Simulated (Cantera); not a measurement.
An adiabatic, constant-volume homogeneous reactor starts with C2H4 : O2 : N2 = 1 : 4.55 : 17.1 (molar parts), equivalence ratio 0.66, at 1598 K and 28.0 bar. Integrator tolerance rtol = 1e-08.

Cantera simulation using GRI-Mech 3.0 (53 species, 325 reactions); the numbers are that mechanism's predictions, not measurements. GRI-Mech 3.0 was tuned for natural gas; its chemistry of ethylene as a main component is partial and can be far from experiment. The pressure lies above the range GRI-Mech 3.0 was tuned for (to about 10 atm). Above 3000 K some thermodynamic fits are extrapolated.

Task: What does this change do: initial temperature 1598 to 1823 K?

Result: 
```tsv
quantity	before	after
time of steepest temperature rise	2.07 µs	0.669 µs
temperature at 0.400 s	3076 K	3181 K
equilibrium temperature	3076 K	3181 K
x(C2H4) at 0.400 s	<1e-12 (gas-phase equilibrium <1e-12)	<1e-12 (gas-phase equilibrium <1e-12)
x(O2) at 0.400 s	0.0580 (gas-phase equilibrium 0.0580)	0.0578 (gas-phase equilibrium 0.0578)
x(CH2) at 0.400 s	<1e-12 (gas-phase equilibrium <1e-12)	<1e-12 (gas-phase equilibrium <1e-12)
x(NO) at 0.400 s	0.0265 (gas-phase equilibrium 0.0265)	0.0296 (gas-phase equilibrium 0.0296)
x(CO2) at 0.400 s	0.0697 (gas-phase equilibrium 0.0697)	0.0632 (gas-phase equilibrium 0.0632)
x(CH3) at 0.400 s	<1e-12 (gas-phase equilibrium <1e-12)	<1e-12 (gas-phase equilibrium <1e-12)
x(N2O) at 0.400 s	1.07e-5 (gas-phase equilibrium 1.07e-5)	1.15e-5 (gas-phase equilibrium 1.15e-5)
```

Task: What does this change do: pressure from 28.0 bar to 1.00 bar?

Result: 
```tsv
quantity	before	after
time of steepest temperature rise	2.07 µs	25.3 µs
temperature at 0.400 s	3076 K	2843 K
equilibrium temperature	3076 K	2843 K
x(C2H4) at 0.400 s	<1e-12 (gas-phase equilibrium <1e-12)	<1e-12 (gas-phase equilibrium <1e-12)
x(O2) at 0.400 s	0.0580 (gas-phase equilibrium 0.0580)	0.0637 (gas-phase equilibrium 0.0637)
x(CH2) at 0.400 s	<1e-12 (gas-phase equilibrium <1e-12)	<1e-12 (gas-phase equilibrium <1e-12)
x(NO) at 0.400 s	0.0265 (gas-phase equilibrium 0.0265)	0.0206 (gas-phase equilibrium 0.0206)
x(CO2) at 0.400 s	0.0697 (gas-phase equilibrium 0.0697)	0.0558 (gas-phase equilibrium 0.0558)
x(CH3) at 0.400 s	<1e-12 (gas-phase equilibrium <1e-12)	<1e-12 (gas-phase equilibrium <1e-12)
x(N2O) at 0.400 s	1.07e-5 (gas-phase equilibrium 1.07e-5)	1.50e-6 (gas-phase equilibrium 1.50e-6)
```

Task: What does this change do: constant pressure in place of constant volume?

Result: 
| quantity | before | after |
|---|---|---|
| time of steepest temperature rise | 2.07 µs | 2.23 µs |
| temperature at 0.400 s | 3076 K | 2856 K |
| equilibrium temperature | 3076 K | 2856 K |
| x(C2H4) at 0.400 s | <1e-12 (gas-phase equilibrium <1e-12) | <1e-12 (gas-phase equilibrium <1e-12) |
| x(O2) at 0.400 s | 0.0580 (gas-phase equilibrium 0.0580) | 0.0597 (gas-phase equilibrium 0.0597) |
| x(CH2) at 0.400 s | <1e-12 (gas-phase equilibrium <1e-12) | <1e-12 (gas-phase equilibrium <1e-12) |
| x(NO) at 0.400 s | 0.0265 (gas-phase equilibrium 0.0265) | 0.0205 (gas-phase equilibrium 0.0205) |
| x(CO2) at 0.400 s | 0.0697 (gas-phase equilibrium 0.0697) | 0.0760 (gas-phase equilibrium 0.0760) |
| x(CH3) at 0.400 s | <1e-12 (gas-phase equilibrium <1e-12) | <1e-12 (gas-phase equilibrium <1e-12) |
| x(N2O) at 0.400 s | 1.07e-5 (gas-phase equilibrium 1.07e-5) | 5.90e-6 (gas-phase equilibrium 5.90e-6) |
